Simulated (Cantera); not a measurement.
Input (Python, Cantera) and output of one run.

```python
import numpy as np
import cantera as ct

gas_names = """
    N2O N2
""".split()
cond_names = """
    Li(cr) Li(L) Li2O(s) Li2O(L)
""".split()


def load(file, names, dense=False):
    # The tables refer to 1 bar. Condensed volumes are neglected.
    table = {s.name: s for s in ct.Species.list_from_file(file)}
    out = []
    for n in names:
        d = dict(table[n].input_data)
        d["thermo"] = dict(d["thermo"], **{"reference-pressure": 1e5})
        if dense:
            d["equation-of-state"] = {"model": "constant-volume", "density": "1e6 g/cm^3"}
        out.append(ct.Species.from_dict(d))
    return out


species = {s.name: s for s in load("nasa_gas.yaml", gas_names) + load("nasa_condensed.yaml", cond_names)}
# Each term lists the table entries of one substance; the one whose range holds T is used.
reactions = {
    'N2O(g) + 2 Li = Li2O + N2(g)':
        [(-1, ['N2O']), (-2, ['Li(cr)', 'Li(L)']), (1, ['Li2O(s)', 'Li2O(L)']), (1, ['N2'])],
}


def pick(names, T):
    return next(species[n] for n in names if species[n].thermo.min_temp <= T <= species[n].thermo.max_temp)


results = []
for label, terms in reactions.items():
    print(label)
    print("     T/K   dH/kJ  dS/(J/K)   dG/kJ   log10 K")
    for T in [1200, 1275, 1350, 1425, 1500, 1575, 1650, 1725, 1800]:
        used = [(nu, pick(names, T)) for nu, names in terms]
        dH = sum(nu * s.thermo.h(T) for nu, s in used) / 1e6
        dS = sum(nu * s.thermo.s(T) for nu, s in used) / 1e3
        dG = dH - T * dS / 1e3
        logK = -dG * 1e6 / (ct.gas_constant * T * np.log(10))
        results.append((label, T, dH, dS, dG, logK, [s.name for _, s in used]))
        print(f"{T:8g} {dH:8.1f} {dS:8.1f} {dG:8.1f} {logK:8.2f}")
```

It prints:

```
N2O(g) + 2 Li = Li2O + N2(g)
     T/K   dH/kJ  dS/(J/K)   dG/kJ   log10 K
    1200   -685.4    -63.7   -608.9    26.51
    1275   -684.6    -63.1   -604.2    24.75
    1350   -683.7    -62.4   -599.5    23.19
    1425   -682.7    -61.7   -594.8    21.80
    1500   -681.7    -61.0   -590.2    20.55
    1575   -680.7    -60.4   -585.7    19.42
    1650   -679.7    -59.7   -581.2    18.40
    1725   -678.6    -59.1   -576.7    17.46
    1800   -677.6    -58.5   -572.3    16.61
```

Cantera with NASA thermochemical tables; ideal gases at 1 bar, condensed phases pure. Condensed species are held in their standard states even where they would react or evaporate.
